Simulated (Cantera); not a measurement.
Predominance diagram of Cu at 602 °C against the partial pressures of O2 and F2 (log10, bar). Cantera with NASA thermochemical tables; ideal gases at 1 bar, condensed phases pure. Candidates: Cu(s), CuF2(s), CuO(s), Cu2O(s). Only these pure phases compete in this equilibrium. 

```
log p(F2) \ log p(O2)
        columns: -26, -24.5, -22.9, -21.4, -19.9, -18.4, -16.8, -15.3, -13.8, -12.2, -10.7, -9.2, -7.6, -6.1, -4.6, -3.1, -1.5, 0
      1  A A A A A A A A A A A A A A A A A A
   -1.1  A A A A A A A A A A A A A A A A A A
   -3.1  A A A A A A A A A A A A A A A A A A
   -5.2  A A A A A A A A A A A A A A A A A A
   -7.3  A A A A A A A A A A A A A A A A A A
   -9.4  A A A A A A A A A A A A A A A A A A
  -11.4  A A A A A A A A A A A A A A A A A A
  -13.5  A A A A A A A A A A A A A A A A A A
  -15.6  A A A A A A A A A A A A A A A A A A
  -17.6  A A A A A A A A A A A A A A A A A A
  -19.7  A A A A A A A A A A A A A A A A A B
  -21.8  A A A A A A A A A A A A A A A B B B
  -23.9  A A A A A A A A A A C C C C B B B B
  -25.9  D D D D D D D D D C C C C C B B B B
    -28  D D D D D D D D D C C C C C B B B B
```

A: CuF2(s); B: CuO(s); C: Cu2O(s); D: Cu(s).
